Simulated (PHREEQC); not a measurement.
Part of a PHREEQC output (ion-association model, wateq4f.dat) (species under 1e-09 mol/kgw left out):

```
Initial solution 1.

-----------------------------Solution composition------------------------------

	Elements           Molality       Moles

	Cl                5.720e-03   5.720e-03
	Cu(2)             7.000e-03   7.000e-03
	K                 2.200e-04   2.200e-04
	S(6)              7.000e-03   7.000e-03

----------------------------Description of solution----------------------------

                                       pH  =   2.447      Charge balance
                                       pe  =   4.000
                        Activity of water  =   1.000
                 Ionic strength (mol/kgw)  =   2.453e-02
                       Mass of water (kg)  =   1.000e+00
                 Total alkalinity (eq/kg)  =  -5.500e-03
                       Temperature (°C)  =  45.00
                  Electrical balance (eq)  =   8.790e-13
 Percent error, 100*(Cat-|An|)/(Cat+|An|)  =   0.00
                               Iterations  =   9
                                  Total H  = 1.110179e+02
                                  Total O  = 5.553422e+01

----------------------------Distribution of species----------------------------

                                               Log       Log       Log    mole V
   Species          Molality    Activity  Molality  Activity     Gamma  cm³/mol

   H+              4.073e-03   3.576e-03    -2.390    -2.447    -0.056      0.00
   H2O             5.551e+01   9.996e-01     1.744    -0.000     0.000     18.19
Cl            5.720e-03
   Cl-             5.606e-03   4.774e-03    -2.251    -2.321    -0.070     (0)
   CuCl+           1.129e-04   9.641e-05    -3.947    -4.016    -0.069     (0)
   CuCl2           3.010e-07   3.027e-07    -6.521    -6.519     0.002     (0)
Cu(2)         7.000e-03
   Cu+2            5.363e-03   2.997e-03    -2.271    -2.523    -0.253     (0)
   CuSO4           1.524e-03   1.533e-03    -2.817    -2.815     0.002     (0)
   CuCl+           1.129e-04   9.641e-05    -3.947    -4.016    -0.069     (0)
   CuCl2           3.010e-07   3.027e-07    -6.521    -6.519     0.002     (0)
   CuOH+           9.810e-09   8.376e-09    -8.008    -8.077    -0.069     (0)
K             2.200e-04
   K+              2.154e-04   1.835e-04    -3.667    -3.736    -0.070     (0)
   KSO4-           4.567e-06   3.935e-06    -5.340    -5.405    -0.065     (0)
S(6)          7.000e-03
   SO4-2           4.044e-03   2.201e-03    -2.393    -2.657    -0.264     (0)
   CuSO4           1.524e-03   1.533e-03    -2.817    -2.815     0.002     (0)
   HSO4-           1.427e-03   1.223e-03    -2.845    -2.913    -0.067     (0)
   KSO4-           4.567e-06   3.935e-06    -5.340    -5.405    -0.065     (0)

------------------------------Saturation indices-------------------------------

  Phase               SI** log IAP   log K(318 K,   1 atm)

  Antlerite        -8.73     -0.44    8.29  Cu3(OH)4SO4
  Atacamite        -6.51     -0.03    6.48  Cu2(OH)3Cl
  Brochantite     -13.41      1.93   15.34  Cu4(OH)6SO4
  Chalcanthite     -2.61     -5.18   -2.57  CuSO4:5H2O
  Cu(OH)2          -5.57      2.37    7.94  Cu(OH)2
  CuOCuSO4        -12.70     -2.81    9.89  CuO:CuSO4
  CuSO4            -7.35     -5.18    2.17  CuSO4
  H2(g)           -12.89    -16.12   -3.23  H2
  H2O(g)           -1.03     -0.00    1.03  H2O
  Langite         -13.04      1.93   14.96  Cu4(OH)6SO4:H2O
  Melanothallite  -10.33     -7.17    3.16  CuCl2
  O2(g)           -51.07    -54.08   -3.01  O2
  Tenorite         -4.55      2.37    6.92  CuO

**For a gas, SI = log10(fugacity). Fugacity = pressure * phi / 1 atm.
  For ideal gases, phi = 1.
```

Question: What share of the Cl does its main species hold, and what mean charge does dissolved Cl carry?

Answer: Cl- holds 98 % of the Cl; over all its species the charge per Cl is -0.96.

This is a speciation only: nothing precipitates in the calculation. Constants without temperature data keep their 25 °C values here. Rows of some solids may be left out of the saturation table. The pe isn't typed and stays at its default of 4, so the indices of metals, sulfur and redox gases mean little. Solids whose constants lack an enthalpy keep their 25 °C log K in the table.
